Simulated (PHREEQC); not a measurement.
PHREEQC input (ion-association model, wateq4f.dat):

```
SOLUTION 1
  temp 25
  units mol/kgw
  pH 7 charge
  S(6) 0.021
  Rb 0.042
  Cl 6.4e-05
  Mn(2) 3.2e-05
END
```

Output (species under 1e-12 mol/kgw left out):

```
Initial solution 1.

-----------------------------Solution composition------------------------------

	Elements           Molality       Moles

	Cl                6.400e-05   6.400e-05
	Mn(2)             3.200e-05   3.200e-05
	Rb                4.200e-02   4.200e-02
	S(6)              2.100e-02   2.100e-02

----------------------------Description of solution----------------------------

                                       pH  =   7.124      Charge balance
                                       pe  =   4.000
                        Activity of water  =   0.999
                 Ionic strength (mol/kgw)  =   6.304e-02
                       Mass of water (kg)  =   1.000e+00
                 Total alkalinity (eq/kg)  =  -4.910e-18
                       Temperature (°C)  =  25.00
                  Electrical balance (eq)  =   1.249e-14
 Percent error, 100*(Cat-|An|)/(Cat+|An|)  =   0.00
                               Iterations  =   4
                                  Total H  = 1.110124e+02
                                  Total O  = 5.559022e+01

----------------------------Distribution of species----------------------------

                                               Log       Log       Log    mole V
   Species          Molality    Activity  Molality  Activity     Gamma  cm³/mol

   OH-             1.674e-07   1.331e-07    -6.776    -6.876    -0.099     (0)
   H+              8.896e-08   7.511e-08    -7.051    -7.124    -0.073      0.00
   H2O             5.551e+01   9.989e-01     1.744    -0.000     0.000     18.07
Cl            6.400e-05
   Cl-             6.400e-05   5.102e-05    -4.194    -4.292    -0.098     (0)
   MnCl+           2.163e-09   1.756e-09    -8.665    -8.756    -0.091     (0)
Mn(2)         3.200e-05
   Mn+2            1.859e-05   8.447e-06    -4.731    -5.073    -0.343     (0)
   MnSO4           1.340e-05   1.360e-05    -4.873    -4.867     0.006     (0)
   MnOH+           3.558e-09   2.888e-09    -8.449    -8.539    -0.091     (0)
   MnCl+           2.163e-09   1.756e-09    -8.665    -8.756    -0.091     (0)
Rb            4.200e-02
   Rb+             4.200e-02   3.393e-02    -1.377    -1.469    -0.093     (0)
S(6)          2.100e-02
   SO4-2           2.099e-02   9.052e-03    -1.678    -2.043    -0.365     (0)
   MnSO4           1.340e-05   1.360e-05    -4.873    -4.867     0.006     (0)
   HSO4-           8.196e-08   6.610e-08    -7.086    -7.180    -0.093     (0)

------------------------------Saturation indices-------------------------------

  Phase               SI** log IAP   log K(298 K,   1 atm)

  Birnessite      -12.18     31.42   43.60  MnO2
  H2(g)           -22.25    -25.40   -3.15  H2
  H2O(g)           -1.51     -0.00    1.51  H2O
  Hausmannite     -11.26     49.77   61.03  Mn3O4
  Manganite        -5.04     20.30   25.34  MnOOH
  MnCl2:4H2O      -16.37    -13.66    2.71  MnCl2:4H2O
  MnSO4            -9.79     -7.12    2.67  MnSO4
  Nsutite         -11.14     31.42   42.56  MnO2
  O2(g)           -38.69    -41.58   -2.89  O2
  Pyrochroite      -6.03      9.17   15.20  Mn(OH)2
  Pyrolusite       -9.96     31.42   41.38  MnO2

**For a gas, SI = log10(fugacity). Fugacity = pressure * phi / 1 atm.
  For ideal gases, phi = 1.
```

No solid was allowed to form. Rows of some solids may be left out of the saturation table. The pe isn't typed and stays at its default of 4, so the indices of metals, sulfur and redox gases mean little.
